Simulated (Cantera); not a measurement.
An adiabatic, constant-volume homogeneous reactor starts with C2H4 : O2 : N2 = 1 : 4.05 : 34.1 (molar parts), equivalence ratio 0.74, at 1125 K and 9.80 bar. Integrator tolerance rtol = 1e-08.

Model: GRI-Mech 3.0 (53 species, 325 reactions), integrated in Cantera. GRI-Mech 3.0 was tuned for natural gas; its chemistry of ethylene as a main component is partial and can be far from experiment.

What does this change do: O2 4.05 to 7.1 parts?


| quantity | before | after |
|---|---|---|
| time of steepest temperature rise | 9.83 ms | 7.29 ms |
| temperature at 0.400 s | 2265 K | 2181 K |
| equilibrium temperature | 2265 K | 2181 K |
| x(C2H4) at 0.400 s | <1e-12 (gas-phase equilibrium <1e-12) | <1e-12 (gas-phase equilibrium <1e-12) |
| x(O2) at 0.400 s | 0.0242 (gas-phase equilibrium 0.0242) | 0.0927 (gas-phase equilibrium 0.0927) |
| x(CH4) at 0.400 s | <1e-12 (gas-phase equilibrium <1e-12) | <1e-12 (gas-phase equilibrium <1e-12) |
| x(C2H6) at 0.400 s | <1e-12 (gas-phase equilibrium <1e-12) | <1e-12 (gas-phase equilibrium <1e-12) |
| x(CO) at 0.400 s | 0.000682 (gas-phase equilibrium 0.000682) | 0.000189 (gas-phase equilibrium 0.000189) |
| x(CO2) at 0.400 s | 0.0504 (gas-phase equilibrium 0.0504) | 0.0472 (gas-phase equilibrium 0.0472) |

What does this change do: initial temperature 1125 to 1150 K?


```
quantity                                                              before                                      after
---------------------------------  -----------------------------------------  -----------------------------------------
time of steepest temperature rise                                    9.83 ms                                    5.07 ms
temperature at 0.400 s                                                2265 K                                     2285 K
equilibrium temperature                                               2265 K                                     2285 K
x(C2H4) at 0.400 s                     <1e-12 (gas-phase equilibrium <1e-12)      <1e-12 (gas-phase equilibrium <1e-12)
x(O2) at 0.400 s                       0.0242 (gas-phase equilibrium 0.0242)      0.0241 (gas-phase equilibrium 0.0241)
x(CH4) at 0.400 s                      <1e-12 (gas-phase equilibrium <1e-12)      <1e-12 (gas-phase equilibrium <1e-12)
x(C2H6) at 0.400 s                     <1e-12 (gas-phase equilibrium <1e-12)      <1e-12 (gas-phase equilibrium <1e-12)
x(CO) at 0.400 s                   0.000682 (gas-phase equilibrium 0.000682)  0.000781 (gas-phase equilibrium 0.000781)
x(CO2) at 0.400 s                      0.0504 (gas-phase equilibrium 0.0504)      0.0503 (gas-phase equilibrium 0.0503)
```
